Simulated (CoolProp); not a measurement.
A single-stage vapour-compression cycle with R1234ze(E): evaporating at 237.15 K (dew point), condensing at 258.15 K (bubble point), superheat 10 K, subcooling 0 K, compressor efficiency 0.8, no pressure losses. Each further row changes one setting.

Computed with CoolProp (reference Helmholtz-energy equation of state, Thol 2016).

| case | cooling COP | pressure ratio | discharge temperature (K) | refrigerating effect (kJ/kg) | volumetric capacity (kJ/m³) |
|---|---|---|---|---|---|
| as stated | 8.34 | 2.65 | 276.2 | 186 | 478 |
| evaporating temperature 242.15 K | 11.4 | 2.06 | 273.9 | 190 | 616 |
| condensing temperature 253.15 K | 11.2 | 2.14 | 269.6 | 193 | 495 |
| subcooling 5 K | 8.63 | 2.65 | 276.2 | 193 | 495 |
| superheat 20 K | 8.35 | 2.65 | 286.6 | 194 | 478 |
| compressor efficiency 0.7 | 7.30 | 2.65 | 279.9 | 186 | 478 |
